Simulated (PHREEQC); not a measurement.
Part of a PHREEQC output (ion-association model, phreeqc.dat) (species under 1e-09 mol/kgw left out):

```
Initial solution 1.

-----------------------------Solution composition------------------------------

	Elements           Molality       Moles

	Cl                2.900e-01   2.900e-01
	Fe(2)             1.300e-01   1.300e-01
	Na                2.900e-01   2.900e-01
	S(6)              1.710e-01   1.710e-01
	Zn                4.100e-02   4.100e-02

----------------------------Description of solution----------------------------

                                       pH  =   5.213      Charge balance
                                       pe  =   4.000
    Specific Conductance (µS/cm,  80°C)  = 80139
                        Density (g/cm³)  =   1.00888
                               Volume (L)  =   1.03414
                        Activity of water  =   0.986
                 Ionic strength (mol/kgw)  =   6.039e-01
                       Mass of water (kg)  =   1.000e+00
                 Total alkalinity (eq/kg)  =  -1.788e-15
                       Temperature (°C)  =  80.00
                  Electrical balance (eq)  =   2.990e-12
 Percent error, 100*(Cat-|An|)/(Cat+|An|)  =   0.00
                               Iterations  =   7
                                  Total H  = 1.110125e+02
                                  Total O  = 5.619027e+01

----------------------------Distribution of species----------------------------

                                               Log       Log       Log    mole V
   Species          Molality    Activity  Molality  Activity     Gamma  cm³/mol

   H+              8.304e-06   6.129e-06    -5.081    -5.213    -0.132      0.00
   OH-             7.064e-08   4.148e-08    -7.151    -7.382    -0.231     -2.80
   H2O             5.551e+01   9.864e-01     1.744    -0.006     0.000     18.54
Cl            2.900e-01
   Cl-             2.664e-01   1.617e-01    -0.574    -0.791    -0.217     18.45
   ZnCl+           1.338e-02   8.130e-03    -1.874    -2.090    -0.216     12.92
   FeCl+           4.239e-03   3.027e-03    -2.373    -2.519    -0.146     (0)
   ZnCl2           1.444e-03   1.659e-03    -2.841    -2.780     0.060     41.85
   ZnCl3-          6.546e-04   3.977e-04    -3.184    -3.400    -0.216     15.29
   ZnCl4-2         2.725e-04   4.657e-05    -3.565    -4.332    -0.767    155.11
   ZnOHCl          1.808e-06   2.077e-06    -5.743    -5.683     0.060     (0)
Fe(2)         1.300e-01
   Fe+2            6.625e-02   1.356e-02    -1.179    -1.868    -0.689    -18.57
   FeSO4           5.947e-02   6.834e-02    -1.226    -1.165     0.060    -13.27
   FeCl+           4.239e-03   3.027e-03    -2.373    -2.519    -0.146     (0)
   FeOH+           3.448e-05   2.217e-05    -4.462    -4.654    -0.192     (0)
   FeHSO4+         6.760e-06   4.827e-06    -5.170    -5.316    -0.146     (0)
   Fe(OH)2         1.500e-09   1.723e-09    -8.824    -8.764     0.060     (0)
Na            2.900e-01
   Na+             2.672e-01   1.829e-01    -0.573    -0.738    -0.165      0.85
   NaSO4-          2.276e-02   1.492e-02    -1.643    -1.826    -0.183     17.51
S(6)          1.710e-01
   SO4-2           7.500e-02   1.213e-02    -1.125    -1.916    -0.791     19.77
   FeSO4           5.947e-02   6.834e-02    -1.226    -1.165     0.060    -13.27
   NaSO4-          2.276e-02   1.492e-02    -1.643    -1.826    -0.183     17.51
   ZnSO4           8.525e-03   9.797e-03    -2.069    -2.009     0.060     16.79
   Zn(SO4)2-2      2.598e-03   6.753e-04    -2.585    -3.170    -0.585     14.29
   HSO4-           4.147e-05   2.961e-05    -4.382    -4.529    -0.146     42.36
   FeHSO4+         6.760e-06   4.827e-06    -5.170    -5.316    -0.146     (0)
Zn            4.100e-02
   Zn+2            1.410e-02   2.411e-03    -1.851    -2.618    -0.767    -26.27
   ZnCl+           1.338e-02   8.130e-03    -1.874    -2.090    -0.216     12.92
   ZnSO4           8.525e-03   9.797e-03    -2.069    -2.009     0.060     16.79
   Zn(SO4)2-2      2.598e-03   6.753e-04    -2.585    -3.170    -0.585     14.29
   ZnCl2           1.444e-03   1.659e-03    -2.841    -2.780     0.060     41.85
   ZnCl3-          6.546e-04   3.977e-04    -3.184    -3.400    -0.216     15.29
   ZnCl4-2         2.725e-04   4.657e-05    -3.565    -4.332    -0.767    155.11
   ZnOH+           2.017e-05   1.440e-05    -4.695    -4.842    -0.146     (0)
   ZnOHCl          1.808e-06   2.077e-06    -5.743    -5.683     0.060     (0)

------------------------------Saturation indices-------------------------------

  Phase               SI** log IAP   log K(353 K,   1 atm)

  H2(g)           -18.65    -21.78   -3.13  H2
  H2O(g)           -0.34     -0.01    0.33  H2O
  Halite           -3.14     -1.53    1.61  NaCl
  Melanterite      -2.08     -3.83   -1.74  FeSO4:7H2O
  O2(g)           -30.75    -33.85   -3.11  O2
  Zn(OH)2(e)       -3.70      7.80   11.50  Zn(OH)2

**For a gas, SI = log10(fugacity). Fugacity = pressure * phi / 1 atm.
  For ideal gases, phi = 1.
```

Task: What share of the Fe does its main species hold, and what mean charge does dissolved Fe carry?

Result: Fe+2 holds 51 % of the Fe; over all its species the charge per Fe is 1.05.

No solid was allowed to form. Species that the database lacks are ignored. Away from 25 °C the constants follow the database's enthalpies or fits; those with neither stay at their 25 °C values. Rows of some solids may be left out of the saturation table. The pe isn't typed and stays at its default of 4, so the indices of metals, sulfur and redox gases mean little. The printed conductance leaves out ions that have no diffusion coefficient in the database. Solids whose constants lack an enthalpy keep their 25 °C log K in the table.
